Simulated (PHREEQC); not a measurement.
A solution holds 0.0043 mol/kgw H3AsO4, 0.012 mol/kgw NaHCO3 and 0.000451 mol/kgw CuSO4, at 75 °C. Closed to the air; pH follows from the charge balance.

All values are PHREEQC results (ion-association model, wateq4f.dat), not measurements.

Task: Give the saturation index SI = log(IAP/K) of Cu(OH)2 (Cu(OH)2), Chalcanthite (CuSO4:5H2O), Nahcolite (NaHCO3), Malachite (Cu2(OH)2CO3), Tenorite (CuO), before anything precipitates. Which could form?

Result: Cu(OH)2 +1.21; Chalcanthite -5.50; Nahcolite -4.08; Malachite +4.83; Tenorite +2.23. Supersaturated: Cu(OH)2, Malachite, Tenorite. (pH 6.32.)

Constants without temperature data keep their 25 °C values here. The database has no arsenate complexes of Cu.

A positive SI says that a solid can form, not how fast.
